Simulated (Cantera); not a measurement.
Input (Python, Cantera) and output of one run.

```python
import numpy as np
import cantera as ct

gas_names = """
    O2 Br2
""".split()
cond_names = """
    Ca(b) CaBr2(L) CaO(s)
""".split()


def load(file, names, dense=False):
    # The tables refer to 1 bar. Condensed volumes are neglected.
    table = {s.name: s for s in ct.Species.list_from_file(file)}
    out = []
    for n in names:
        d = dict(table[n].input_data)
        d["thermo"] = dict(d["thermo"], **{"reference-pressure": 1e5})
        if dense:
            d["equation-of-state"] = {"model": "constant-volume", "density": "1e6 g/cm^3"}
        out.append(ct.Species.from_dict(d))
    return out


species = {s.name: s for s in load("nasa_gas.yaml", gas_names) + load("nasa_condensed.yaml", cond_names)}
T = 1050
g = {n: (s.thermo.h(T) - T * s.thermo.s(T)) / (ct.gas_constant * T * np.log(10)) for n, s in species.items()}
valid = cond_names  # the entries whose range holds T


def stable(la, lb):
    # potentials (over RT ln 10) of the two non-metals from log10 p(O2) and log10 p(Br2) in bar
    mu = {}
    mu["O"] = (g["O2"] + la) / 2
    mu["Br"] = (g["Br2"] + lb) / 2
    cost = {}
    for n in valid:
        c = species[n].composition
        cost[n] = (g[n] - sum(c.get(e, 0) * m for e, m in mu.items())) / c["Ca"]
    return min(cost, key=cost.get)


results = []
for lb in [0, -1.8, -3.5, -5.2, -7, -8.8, -10.5, -12.2, -14, -15.8, -17.5, -19.2, -21]:
    row = [stable(la, lb) for la in [-35, -33, -31, -29, -27, -25, -23, -21, -19, -17, -15, -13, -11, -9, -7, -5, -3, -1, 1]]
    results.append(row)
    print(f"{lb:6.1f}  " + " ".join(f"{valid.index(n):x}" for n in row))
print("key: " + ", ".join(f"{i:x} {n}" for i, n in enumerate(valid)))
```

Result:

```
   0.0  1 1 1 1 1 1 1 1 1 1 1 1 1 1 1 1 1 1 1
  -1.8  1 1 1 1 1 1 1 1 1 1 1 1 1 1 1 1 1 1 2
  -3.5  1 1 1 1 1 1 1 1 1 1 1 1 1 1 1 1 2 2 2
  -5.2  1 1 1 1 1 1 1 1 1 1 1 1 1 1 2 2 2 2 2
  -7.0  1 1 1 1 1 1 1 1 1 1 1 1 1 2 2 2 2 2 2
  -8.8  1 1 1 1 1 1 1 1 1 1 1 2 2 2 2 2 2 2 2
 -10.5  1 1 1 1 1 1 1 1 1 2 2 2 2 2 2 2 2 2 2
 -12.2  1 1 1 1 1 1 1 2 2 2 2 2 2 2 2 2 2 2 2
 -14.0  1 1 1 1 1 1 2 2 2 2 2 2 2 2 2 2 2 2 2
 -15.8  1 1 1 1 2 2 2 2 2 2 2 2 2 2 2 2 2 2 2
 -17.5  1 1 2 2 2 2 2 2 2 2 2 2 2 2 2 2 2 2 2
 -19.2  2 2 2 2 2 2 2 2 2 2 2 2 2 2 2 2 2 2 2
 -21.0  2 2 2 2 2 2 2 2 2 2 2 2 2 2 2 2 2 2 2
key: 0 Ca(b), 1 CaBr2(L), 2 CaO(s)
```

Source: NASA polynomial tables (part measured, part estimated), evaluated in Cantera. Not in the tables: oxide halides.
